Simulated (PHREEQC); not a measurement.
Part of a PHREEQC output (ion-association model, phreeqc.dat) (species under 1e-09 mol/kgw left out):

```
Initial solution 1.

-----------------------------Solution composition------------------------------

	Elements           Molality       Moles

	B                 4.000e-03   4.000e-03
	Cl                1.340e-01   1.340e-01
	Li                1.300e-01   1.300e-01
	N(-3)             4.000e-03   4.000e-03
	Na                2.000e-03   2.000e-03

----------------------------Description of solution----------------------------

                                       pH  =   8.394      Charge balance
                                       pe  =   4.000
    Specific Conductance (µS/cm,  46°C)  = 19148
                        Density (g/cm³)  =   0.99328
                               Volume (L)  =   1.01283
                        Activity of water  =   0.995
                 Ionic strength (mol/kgw)  =   1.349e-01
                       Mass of water (kg)  =   1.000e+00
                 Total alkalinity (eq/kg)  =   2.000e-03
                       Temperature (°C)  =  46.00
                  Electrical balance (eq)  =  -4.813e-13
 Percent error, 100*(Cat-|An|)/(Cat+|An|)  =  -0.00
                               Iterations  =   8
                                  Total H  = 1.110385e+02
                                  Total O  = 5.551823e+01

----------------------------Distribution of species----------------------------

                                               Log       Log       Log    mole V
   Species          Molality    Activity  Molality  Activity     Gamma  cm³/mol

   OH-             1.450e-05   1.059e-05    -4.839    -4.975    -0.137     -3.24
   H+              4.997e-09   4.035e-09    -8.301    -8.394    -0.093      0.00
   H2O             5.551e+01   9.953e-01     1.744    -0.002     0.000     18.20
B             4.000e-03
   H3BO3           3.130e-03   3.229e-03    -2.504    -2.491     0.013     40.48
   H2BO3-          8.702e-04   6.586e-04    -3.060    -3.181    -0.121     (0)
Cl            1.340e-01
   Cl-             1.340e-01   9.872e-02    -0.873    -1.006    -0.133     18.64
Li            1.300e-01
   Li+             1.300e-01   1.003e-01    -0.886    -0.999    -0.112     -1.54
N(-3)         4.000e-03
   NH4+            2.885e-03   2.046e-03    -2.540    -2.689    -0.149     18.56
   NH3             1.115e-03   1.150e-03    -2.953    -2.939     0.013     24.86
Na            2.000e-03
   Na+             2.000e-03   1.521e-03    -2.699    -2.818    -0.119     -0.22

------------------------------Saturation indices-------------------------------

  Phase               SI** log IAP   log K(319 K,   1 atm)

  H2(g)           -24.89    -28.02   -3.13  H2
  H2O(g)           -1.00     -0.00    1.00  H2O
  Halite           -5.41     -3.82    1.59  NaCl
  NH3(g)           -4.33     -2.94    1.39  NH3
  O2(g)           -26.99    -30.01   -3.01  O2

**For a gas, SI = log10(fugacity). Fugacity = pressure * phi / 1 atm.
  For ideal gases, phi = 1.
```

Problem. What share of the B does its main species hold, and what mean charge does dissolved B carry?

Solution. H3BO3 holds 78 % of the B; over all its species the charge per B is -0.22.

No solid was allowed to form. Away from 25 °C the constants follow the database's enthalpies or fits; those with neither stay at their 25 °C values. Rows of some solids may be left out of the saturation table. The pe isn't typed and stays at its default of 4, so the indices of metals, sulfur and redox gases mean little. Solids whose constants lack an enthalpy keep their 25 °C log K in the table.
